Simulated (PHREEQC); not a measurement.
BaCl2 is added in steps, without added water, to 1 kg of water holding 0.0085 mol FeCl3, 0.0019 mol NiCl2 and 0.089 mol Na2SO4, at 5 °C. O2 is buffered at 0.21 atm. No CO2 enters from the air. Solids allowed: Barite, Goethite, Ni(OH)2, Ni4(OH)6SO4, Jarosite-Na, Halite, Mirabilite, Morenosite. Others were left out.

Base run: PHREEQC, ion-association model, wateq4f.dat. Each further column changes one thing. The table gives pH.

```
BaCl2 added (mol)  base  metal-ligand complexes left out  Davies equation for every ion  all activity coefficients set to 1  Debye-Hückel limiting law
-----------------  ----  -------------------------------  -----------------------------  ----------------------------------  -------------------------
0                  2.05                             2.08                           2.07                                2.17                       2.02
0.036              1.93                             1.96                           1.96                                1.98                       1.96
0.054              1.86                             1.88                           1.88                                1.87                       1.92
0.09               1.69                             1.69                           1.72                                1.60                       1.83
0.126              1.70                             1.70                           1.73                                1.60                       1.90
0.144              1.71                             1.70                           1.73                                1.60                       1.93
0.18               1.72                             1.71                           1.73                                1.61                       1.98
0.216              1.72                             1.71                           1.73                                1.61                       2.04
0.234              1.72                             1.71                           1.73                                1.61                       2.07
0.27               1.73                             1.72                           1.73                                1.62                       2.13
0.306              1.73                             1.72                           1.72                                1.62                       2.19
0.324              1.73                             1.72                           1.72                                1.63                       2.22
0.36               1.74                             1.72                           1.71                                1.63                       2.28
```

The ionic strength passes 0.7 mol/kgw, the rough limit of the ion-association models, in part of: base; metal-ligand complexes left out; Davies equation for every ion; all activity coefficients set to 1; Debye-Hückel limiting law. Away from 25 °C the constants follow the database's enthalpies or fits; those with neither stay at their 25 °C values.
